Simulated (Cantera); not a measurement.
Input (Python, Cantera) and output of one run.

```python
import numpy as np
import cantera as ct

gas_names = """
    O2 CO
""".split()
cond_names = """
    Ti(b) TiC(s) TiO(b) TiO2(ru) Ti2O3(b) Ti3O5(b) Ti4O7(s)
""".split()


# ... load() reads the species with a 1 bar reference pressure and builds the phases ...
species = {s.name: s for s in load("nasa_gas.yaml", gas_names) + load("nasa_condensed.yaml", cond_names)}
T = 1800
g = {n: (s.thermo.h(T) - T * s.thermo.s(T)) / (ct.gas_constant * T * np.log(10)) for n, s in species.items()}
valid = cond_names  # the entries whose range holds T


def stable(la, lb):
    # potentials (over RT ln 10) of the two non-metals from log10 p(O2) and log10 p(CO) in bar
    mu = {}
    mu["O"] = (g["O2"] + la) / 2
    mu["C"] = (g["CO"] + lb - 1 * mu["O"]) / 1
    cost = {}
    for n in valid:
        c = species[n].composition
        cost[n] = (g[n] - sum(c.get(e, 0) * m for e, m in mu.items())) / c["Ti"]
    return min(cost, key=cost.get)


results = []
for lb in [0, -0.9, -1.7, -2.6, -3.4, -4.3, -5.1, -6, -6.9, -7.7, -8.6, -9.4, -10.3, -11.1, -12]:
    row = [stable(la, lb) for la in [-11, -10.3, -9.5, -8.8, -8.1, -7.3, -6.6, -5.9, -5.1, -4.4, -3.7, -2.9, -2.2, -1.5, -0.7, 0]]
    results.append(row)
    print(f"{lb:6.1f}  " + " ".join(f"{valid.index(n):x}" for n in row))
print("key: " + ", ".join(f"{i:x} {n}" for i, n in enumerate(valid)))
```

It prints:

```
   0.0  6 3 3 3 3 3 3 3 3 3 3 3 3 3 3 3
  -0.9  6 3 3 3 3 3 3 3 3 3 3 3 3 3 3 3
  -1.7  6 3 3 3 3 3 3 3 3 3 3 3 3 3 3 3
  -2.6  6 3 3 3 3 3 3 3 3 3 3 3 3 3 3 3
  -3.4  6 3 3 3 3 3 3 3 3 3 3 3 3 3 3 3
  -4.3  6 3 3 3 3 3 3 3 3 3 3 3 3 3 3 3
  -5.1  6 3 3 3 3 3 3 3 3 3 3 3 3 3 3 3
  -6.0  6 3 3 3 3 3 3 3 3 3 3 3 3 3 3 3
  -6.9  6 3 3 3 3 3 3 3 3 3 3 3 3 3 3 3
  -7.7  6 3 3 3 3 3 3 3 3 3 3 3 3 3 3 3
  -8.6  6 3 3 3 3 3 3 3 3 3 3 3 3 3 3 3
  -9.4  6 3 3 3 3 3 3 3 3 3 3 3 3 3 3 3
 -10.3  6 3 3 3 3 3 3 3 3 3 3 3 3 3 3 3
 -11.1  6 3 3 3 3 3 3 3 3 3 3 3 3 3 3 3
 -12.0  6 3 3 3 3 3 3 3 3 3 3 3 3 3 3 3
key: 0 Ti(b), 1 TiC(s), 2 TiO(b), 3 TiO2(ru), 4 Ti2O3(b), 5 Ti3O5(b), 6 Ti4O7(s)
```

Standard-state values (1 bar) from the NASA 1993 polynomials, evaluated with Cantera. TiC, TiO: taken at fixed stoichiometry. Not in the tables: Magnéli phases beyond Ti4O7, TiC-TiO solid solutions. Part of the grid cannot be reached: there another gas would pass 10 bar, or a non-metal would condense.
